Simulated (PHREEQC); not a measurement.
Dissolve 0.8 mol NaOH and 0.076 mol CaCl2 per kg of water at 30 °C. Closed to the air; pH follows from the charge balance.

The numbers come from PHREEQC with the Pitzer model, pitzer.dat.

Give the saturation index SI = log(IAP/K) of Halite (NaCl), Portlandite (Ca(OH)2), before anything precipitates. Which could form?

Halite -2.88; Portlandite +2.00. Supersaturated: Portlandite. (pH 13.49.)

In brines, pH and single-ion activities rest on the MacInnes convention.
